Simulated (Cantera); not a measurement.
Input (Python, Cantera) and output of one run.

```python
import numpy as np
import cantera as ct

gas_names = """
    C CN CO CO2 C2 CCN CNC C2N2 C2O C3 C3O2 C4 C4N2 C5 N NCO NO NO2 NO3 N2 N2O O O2 O3 Si SiC SiC2 SiN
    SiO SiO2 Si2 Si2C Si2N Si3
""".split()
cond_names = """
    C(gr) Si(cr) Si(L) SiC(b) SiO2(Lqz) SiO2(hqz) SiO2(L) Si2N2O(s) Si3N4(a)
""".split()


# ... load() reads the species with a 1 bar reference pressure and builds the phases ...
atoms = {
    'SiC': {'Si': 1, 'C': 1},
    'CO2': {'C': 1, 'O': 2},
    'N2': {'N': 2},
}
top_T = {'C(gr)': 4500, 'SiC(b)': 3050, 'Si2N2O(s)': 2100, 'Si3N4(a)': 2400}  # K; cautious upper limits of use, not melting points


# ... equilibrate(T, P, feed) seeds the gas with the atoms and calls Mixture.equilibrate('TP', solver="vcs", rtol=1e-11, max_steps=5000) ...
results = []
feed = {'SiC': 1, 'CO2': 0.047, 'N2': 290}  # mol
T = 1698.15  # K
P = 0.11  # Pa
mix = equilibrate(T, P, feed)
results.append((T, P, feed, dict(zip(mix.species_names, mix.species_moles))))
x = sorted(zip(gas.X, gas.species_names), reverse=True)
print(f"T = {T:g} K  P = {P:g} Pa  gas = {mix.phase_moles(0):.4g} mol")
print("   x: " + "  ".join(f"{s} {v:.3e}" for v, s in x if v > 0.001))
print("   condensed (mol): " + ("  ".join(f"{mix.phase(i).name} {mix.phase_moles(i):.4g}"
      for i in range(1, mix.n_phases) if mix.phase_moles(i) > 1e-12) or "none"))
```

Result:

```
T = 1698.15 K  P = 0.11 Pa  gas = 291.1 mol
   x: N2 9.962e-01  Si 3.391e-03
   condensed (mol): C(gr) 0.934
```

Method: chemical equilibrium by Gibbs-energy minimisation in Cantera with the NASA 1993 tables (ideal gas, pure condensed phases).
